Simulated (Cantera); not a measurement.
An adiabatic, constant-volume homogeneous reactor starts with C3H8 : O2 : N2 = 1 : 4.17 : 15.7 (molar parts), equivalence ratio 1.2, at 1298 K and 0.310 bar. Integrator tolerance rtol = 1e-08.

Detailed kinetics in Cantera: GRI-Mech 3.0 (53 species, 325 reactions). GRI-Mech 3.0 was tuned for natural gas; its chemistry of propane as a main component is partial and can be far from experiment.

Q: What does this change do: N2 15.7 to 11 parts?

A: 
```json
[
 {"quantity": "time of steepest temperature rise", "before": "1.69 ms", "after": "1.36 ms"},
 {"quantity": "temperature at 8.00 s", "before": "2818 K", "after": "2928 K"},
 {"quantity": "equilibrium temperature", "before": "2818 K", "after": "2928 K"},
 {"quantity": "x(C3H8) at 8.00 s", "before": "<1e-12 (gas-phase equilibrium <1e-12)", "after": "<1e-12 (gas-phase equilibrium <1e-12)"},
 {"quantity": "x(O2) at 8.00 s", "before": "0.0117 (gas-phase equilibrium 0.0117)", "after": "0.0176 (gas-phase equilibrium 0.0176)"},
 {"quantity": "x(CH2CO) at 8.00 s", "before": "<1e-12 (gas-phase equilibrium <1e-12)", "after": "<1e-12 (gas-phase equilibrium <1e-12)"},
 {"quantity": "x(H2O2) at 8.00 s", "before": "1.48e-7 (gas-phase equilibrium 1.48e-7)", "after": "2.60e-7 (gas-phase equilibrium 2.60e-7)"},
 {"quantity": "x(O) at 8.00 s", "before": "0.00727 (gas-phase equilibrium 0.00727)", "after": "0.0129 (gas-phase equilibrium 0.0129)"},
 {"quantity": "x(HO2) at 8.00 s", "before": "3.51e-6 (gas-phase equilibrium 3.51e-6)", "after": "6.48e-6 (gas-phase equilibrium 6.48e-6)"}
]
```

Q: What does this change do: initial temperature 1298 to 1050 K?

A: 
```csv
quantity,before,after
time of steepest temperature rise,1.69 ms,0.327 s
temperature at 8.00 s,2818 K,2763 K
equilibrium temperature,2818 K,2763 K
x(C3H8) at 8.00 s,<1e-12 (gas-phase equilibrium <1e-12),<1e-12 (gas-phase equilibrium <1e-12)
x(O2) at 8.00 s,0.0117 (gas-phase equilibrium 0.0117),0.00908 (gas-phase equilibrium 0.00908)
x(CH2CO) at 8.00 s,<1e-12 (gas-phase equilibrium <1e-12),<1e-12 (gas-phase equilibrium <1e-12)
x(H2O2) at 8.00 s,1.48e-7 (gas-phase equilibrium 1.48e-7),1.39e-7 (gas-phase equilibrium 1.39e-7)
x(O) at 8.00 s,0.00727 (gas-phase equilibrium 0.00727),0.00470 (gas-phase equilibrium 0.00470)
x(HO2) at 8.00 s,3.51e-6 (gas-phase equilibrium 3.51e-6),2.80e-6 (gas-phase equilibrium 2.80e-6)
```

Q: What does this change do: initial temperature 1298 to 1550 K?

A: 
```
quantity                                                            before                                    after
---------------------------------  ---------------------------------------  ---------------------------------------
time of steepest temperature rise                                  1.69 ms                                 0.112 ms
temperature at 8.00 s                                               2818 K                                   2871 K
equilibrium temperature                                             2818 K                                   2871 K
x(C3H8) at 8.00 s                    <1e-12 (gas-phase equilibrium <1e-12)    <1e-12 (gas-phase equilibrium <1e-12)
x(O2) at 8.00 s                      0.0117 (gas-phase equilibrium 0.0117)    0.0142 (gas-phase equilibrium 0.0142)
x(CH2CO) at 8.00 s                   <1e-12 (gas-phase equilibrium <1e-12)    <1e-12 (gas-phase equilibrium <1e-12)
x(H2O2) at 8.00 s                  1.48e-7 (gas-phase equilibrium 1.48e-7)  1.51e-7 (gas-phase equilibrium 1.51e-7)
x(O) at 8.00 s                     0.00727 (gas-phase equilibrium 0.00727)    0.0105 (gas-phase equilibrium 0.0105)
x(HO2) at 8.00 s                   3.51e-6 (gas-phase equilibrium 3.51e-6)  4.16e-6 (gas-phase equilibrium 4.16e-6)
```
